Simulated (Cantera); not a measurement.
An adiabatic, constant-volume homogeneous reactor starts with CH₄ : O₂ : N₂ = 1 : 4.26 : 16 (molar parts), equivalence ratio 0.47, at 1675 K and 4730 Torr. Integrator tolerance rtol = 1e-08.

Cantera simulation using GRI-Mech 3.0 (53 species, 325 reactions); the numbers are that mechanism's predictions, not measurements.

```json
[
 {"quantity": "time of steepest temperature rise", "before": "47.9 µs", "after": "50.4 µs"},
 {"quantity": "temperature at 0.200 s", "before": "2705 K", "after": "2537 K"},
 {"quantity": "equilibrium temperature", "before": "2705 K", "after": "2537 K"},
 {"quantity": "x(CH₄) at 0.200 s", "before": "<1e-12 (gas-phase equilibrium <1e-12)", "after": "<1e-12 (gas-phase equilibrium <1e-12)"},
 {"quantity": "x(O₂) at 0.200 s", "before": "0.0935 (gas-phase equilibrium 0.0935)", "after": "0.0964 (gas-phase equilibrium 0.0964)"},
 {"quantity": "x(C₂H₄) at 0.200 s", "before": "<1e-12 (gas-phase equilibrium <1e-12)", "after": "<1e-12 (gas-phase equilibrium <1e-12)"},
 {"quantity": "x(CH₂O) at 0.200 s", "before": "2.37e-11 (gas-phase equilibrium 2.37e-11)", "after": "5.25e-12 (gas-phase equilibrium 5.25e-12)"},
 {"quantity": "x(H₂O₂) at 0.200 s", "before": "8.94e-7 (gas-phase equilibrium 8.94e-7)", "after": "5.27e-7 (gas-phase equilibrium 5.27e-7)"}
]
```

### Question
Name the change that produced these shifts.
(A) constant pressure in place of constant volume
(B) initial temperature 1675 to 1175 K
(C) pressure from 4730 Torr to 750 Torr
(D) initial temperature 1675 to 1575 K

### Answer
A, constant pressure in place of constant volume
